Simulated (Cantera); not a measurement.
Equilibrium for silicon carbide growth: SiHCl3 + C3H8 + H2

Input: 1 mol SiHCl3, a varied amount of C3H8, 500 mol H2, at 13300 Pa.

Cantera equilibrium calculation (NASA polynomials, part measured and part estimated; ideal gas, pure solids and liquids). Candidate condensed phases: C, C6H6, C7H8, C8H18, Si, SiC; 109 gas species. Mutual solubility and eutectic melting of coexisting phases are not modelled. The tables' values for SiCl3 are old estimates. Equilibrium is a limit: real reactors are often held back by kinetics, nucleation or transport.

**Question.** Map the stable condensed phases over T = 675, 825, 975, 1125, 1275, 1425, 1575, 1725, 1875, 2025, 2175, 2325 °C and n(C3H8) in mol = 0.11, 0.14, 0.17, 0.2, 0.23, 0.27, 0.3, 0.33, 0.36, 0.39, 0.43, 0.46, 0.49.

**Answer.** 
```
T in °C \ n(C3H8) in mol
         0.11 0.14 0.17  0.2 0.23 0.27  0.3 0.33 0.36 0.39 0.43 0.46 0.49
   2325     A    A    A    A    A    A    A    A    A    A    A    A    A
   2175     A    A    A    A    A    A    A    A    A    A    A    A    A
   2025     A    A    A    A    A    A    A    A    A    A    A    A    A
   1875     B    B    B    B    B    B    B    B    B    B    B    B    B
   1725     C    C    C    C    C    B    B    B    B    B    B    B    B
   1575     C    C    C    C    C    C    B    B    B    B    B    D    D
   1425     C    C    C    C    C    C    C    B    B    D    D    D    D
   1275     C    C    C    C    C    C    C    B    B    D    D    D    D
   1125     C    C    C    C    C    C    C    B    B    B    B    D    D
    975     C    C    C    C    C    C    C    B    B    B    B    B    B
    825     C    C    C    C    C    C    C    B    B    B    B    B    B
    675     C    C    C    B    B    B    B    B    B    B    B    B    B
```
A: gas only; B: SiC; C: Si + SiC; D: C + SiC.
